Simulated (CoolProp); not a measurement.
A single-stage vapour-compression cycle with the fluid: evaporating at 217.15 K (dew point), condensing at 239.15 K (bubble point), superheat 10 K, subcooling 2 K, compressor efficiency 0.75, no pressure losses. The same conditions are run with several fluids, on thermodynamics alone (safety and materials aside).

Computed with CoolProp (reference Helmholtz-energy equation of state of each fluid (CHF3 (R23): Penoncello 2003; C2F6 (R116): Lemmon 2006; R507A: Lemmon 2003; R1234ze(E): Thol 2016; R1123: Akasaka 2020; R115: Lemmon 2016)). Blends and air are pseudo-pure fits.

```tsv
fluid	cooling COP	pressure ratio	discharge temperature (K)	refrigerating effect (kJ/kg)	volumetric capacity (kJ/m³)
CHF3 (R23)	6.48	[?]	276.8	197	[?]
C2F6 (R116)	6.54	[?]	253.1	[?]	2130
R507A	6.81	2.84	[?]	185	634
R1234ze(E)	6.90	3.47	264.5	198	175
R1123	[?]	2.61	270.2	203	1210
R115	6.87	2.84	[?]	119	[?]
```

Question: Fill in the missing entries.

Answer: 
- CHF3 (R23), pressure ratio: 2.36
- CHF3 (R23), volumetric capacity (kJ/m³): 2960
- C2F6 (R116), pressure ratio: 2.30
- C2F6 (R116), refrigerating effect (kJ/kg): 92.6
- R507A, discharge temperature (K): 265.0
- R1123, cooling COP: 6.74
- R115, discharge temperature (K): 256.0
- R115, volumetric capacity (kJ/m³): 445
